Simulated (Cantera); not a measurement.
Standard-state values (1 bar) from the NASA 1993 polynomials, evaluated with Cantera. Values are per mole of reaction as written; species without (g) are pure solids or liquids, kept so even where they would boil at 1 bar.

6 NF3(g) + 3 Al2O3 ⇌ O3(g) + 6 AlF3(g) + 6 NO(g)

| T (K) | ΔH° (kJ) | ΔS° (J/K) | ΔG° (kJ) | log10 K |
|---|---|---|---|---|
| 300 | -749.1 | 1446.1 | -1182.9 | 205.97 |
| 648 | -765.3 | 1416.1 | -1683.0 | 135.66 |
| 748 | -774.9 | 1402.5 | -1823.9 | 127.37 |
| 848 | -785.3 | 1389.4 | -1963.5 | 120.94 |
| 948 | -796.4 | 1377.0 | -2101.8 | 115.81 |
| 1048 | [?] | [?] | [?] | [?] |
| 1148 | -820.4 | 1354.1 | -2374.9 | 108.06 |
| 1248 | [?] | [?] | [?] | [?] |
| 1348 | -846.3 | 1333.3 | -2643.6 | 102.44 |
| 1448 | -859.8 | 1323.6 | -2776.4 | 100.16 |
| 1548 | -873.6 | 1314.4 | -2908.3 | 98.14 |

**Question.** What belongs in the gaps?

**Answer.** 
- 1048, ΔH° (kJ): -808.1
- 1048, ΔS° (J/K): 1365.3
- 1048, ΔG° (kJ): -2238.9
- 1048, log10 K: 111.59
- 1248, ΔH° (kJ): -833.1
- 1248, ΔS° (J/K): 1343.5
- 1248, ΔG° (kJ): -2509.8
- 1248, log10 K: 105.04
